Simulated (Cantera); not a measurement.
Charge: 1 mol CH3SiH3, 0.41 mol C2H4, 5.6 mol H2.

These are equilibrium values from Cantera (NASA tables, ideal gas, pure condensed phases), not measurements of a reactor. Candidate condensed phases: C, C6H6, C7H8, C8H18, Si, SiC; 87 gas species. The feed counts by its element totals alone. Rates play no part.

What condenses at these points (T in K, P in Pa): (2550, 1900); (2350, 1900); (1850, 5200); (2150, 1900); (2050, 37000)?


| T (K) | P in Pa | condensed phases | Si condensed (%) |
|---|---|---|---|
| 2550 | 1900 | C | 0.0 |
| 2350 | 1900 | C + SiC | 82.4 |
| 1850 | 5200 | C + SiC | 100.0 |
| 2150 | 1900 | C + SiC | 98.7 |
| 2050 | 37000 | C + SiC | 100.0 |
